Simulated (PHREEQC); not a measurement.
PHREEQC input (Pitzer model, pitzer.dat):

```
SOLUTION 1
  temp 25
  units mmol/kgw
  pH 7 charge
  Cl 2.8
  Ba 1.4
  Na 24
  Si 0.63
END
```

Output:

```
Initial solution 1.

-----------------------------Solution composition------------------------------

	Elements           Molality       Moles

	Ba                1.400e-03   1.400e-03
	Cl                2.800e-03   2.800e-03
	Na                2.400e-02   2.400e-02
	Si                6.300e-04   6.300e-04

----------------------------Description of solution----------------------------

                                       pH  =  12.292      Charge balance
                                       pe  =   4.000
    Specific Conductance (µS/cm,  25°C)  = 5529
                        Density (g/cm³)  =   0.99841
                               Volume (L)  =   1.00289
                        Activity of water  =   0.999
                 Ionic strength (mol/kgw)  =   2.832e-02
                       Mass of water (kg)  =   1.000e+00
                 Total alkalinity (eq/kg)  =   2.400e-02
                       Temperature (°C)  =  25.00
                  Electrical balance (eq)  =   1.759e-14
 Percent error, 100*(Cat-|An|)/(Cat+|An|)  =   0.00
                               Iterations  =  15
                         Gamma iterations  =   3
                      Osmotic coefficient  =   0.94764
                         Density of water  =   0.99704
                                  Total H  = 1.110375e+02
                                  Total O  = 5.553199e+01

----------------------------Distribution of species----------------------------

                                                    MacInnes  MacInnes
                                MacInnes       Log       Log       Log    mole V
   Species          Molality    Activity  Molality  Activity     Gamma  cm³/mol

   OH-             2.325e-02   1.980e-02    -1.634    -1.703    -0.070     -3.95
   H+              6.058e-13   5.109e-13   -12.218   -12.292    -0.074      0.00
   H2O             5.551e+01   9.991e-01     1.744    -0.000     0.000     18.07
Ba            1.400e-03
   Ba+2            1.400e-03   7.187e-04    -2.854    -3.143    -0.290    -12.34
Cl            2.800e-03
   Cl-             2.800e-03   2.379e-03    -2.553    -2.624    -0.071     18.20
Na            2.400e-02
   Na+             2.400e-02   2.047e-02    -1.620    -1.689    -0.069     -1.28
Si            6.300e-04
   H3SiO4-         5.093e-04   4.263e-04    -3.293    -3.370    -0.077     28.10
   H2SiO4-2        1.193e-04   5.677e-05    -3.923    -4.246    -0.322     (0)
   H4SiO4          1.473e-06   1.477e-06    -5.832    -5.831     0.001     52.08

------------------------------Saturation indices-------------------------------

  Phase               SI** log IAP   log K(298 K,   1 atm)

  Chalcedony       -2.28     -5.83   -3.55  SiO2
  H2O(g)           -1.50     -0.00    1.50  H2O
  Halite           -5.89     -4.31    1.58  NaCl
  Quartz           -1.85     -5.83   -3.98  SiO2
  SiO2(a)          -3.17     -5.83   -2.66  SiO2

**For a gas, SI = log10(fugacity). Fugacity = pressure * phi / 1 atm.
  For ideal gases, phi = 1.
```

This is a speciation only: nothing precipitates in the calculation. Rows of some solids may be left out of the saturation table. The pe isn't typed and stays at its default of 4, so the indices of metals, sulfur and redox gases mean little.
